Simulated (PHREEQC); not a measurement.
**Metal-bearing waste water: an equilibrium model**

A solution holds 0.1 mol/kgw CdCl2, 0.039 mol/kgw MgSO4, 0.085 mol/kgw FeCl2 and 9.6e-05 mol/kgw NaCl, at 25 °C. Closed to the air; pH follows from the charge balance.

Model: ion-association model, phreeqc.dat, run in PHREEQC.

Give the saturation index SI = log(IAP/K) of Cd(OH)2 (Cd(OH)2), Melanterite (FeSO4:7H2O), before anything precipitates. Which could form?

Cd(OH)2 -5.33; Melanterite -1.98. All of them are undersaturated. (pH 5.45.)
